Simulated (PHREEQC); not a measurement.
0.34 mol of Quartz (SiO2) reacts with 1 kg of water at 25 °C by the database's rate law, with 1.6 m² per mol, salt factor 1. O2 is buffered at 0.21 atm. CO2 from the air is kept out. No other solid was allowed to form.

Base run: PHREEQC, ion-association model, phreeqc.dat. Each further column changes one thing. The table gives dissolved Si (mol/kgw).

```json
[
 {"time (s)": "600000", "base": "6.63e-9", "surface area ten times larger": "6.63e-8", "temperature from 25 to 40 °C": "3.77e-8"},
 {"time (s)": "1510000", "base": "1.67e-8", "surface area ten times larger": "1.67e-7", "temperature from 25 to 40 °C": "?"},
 {"time (s)": "6000000", "base": "6.63e-8", "surface area ten times larger": "6.61e-7", "temperature from 25 to 40 °C": "3.77e-7"},
 {"time (s)": "2.39e7", "base": "2.64e-7", "surface area ten times larger": "?", "temperature from 25 to 40 °C": "?"},
 {"time (s)": "6.00e7", "base": "6.61e-7", "surface area ten times larger": "6.42e-6", "temperature from 25 to 40 °C": "3.73e-6"},
 {"time (s)": "1.51e8", "base": "1.65e-6", "surface area ten times larger": "?", "temperature from 25 to 40 °C": "?"},
 {"time (s)": "6.00e8", "base": "6.42e-6", "surface area ten times larger": "4.91e-5", "temperature from 25 to 40 °C": "?"}
]
```

**Question.** Fill in the missing entries.

**Answer.** 
- 1510000, temperature from 25 to 40 °C: 9.49e-8
- 2.39e7, surface area ten times larger: 2.61e-6
- 2.39e7, temperature from 25 to 40 °C: 1.50e-6
- 1.51e8, surface area ten times larger: 1.54e-5
- 1.51e8, temperature from 25 to 40 °C: 9.23e-6
- 6.00e8, temperature from 25 to 40 °C: 3.38e-5

 Constants without temperature data keep their 25 °C values here.
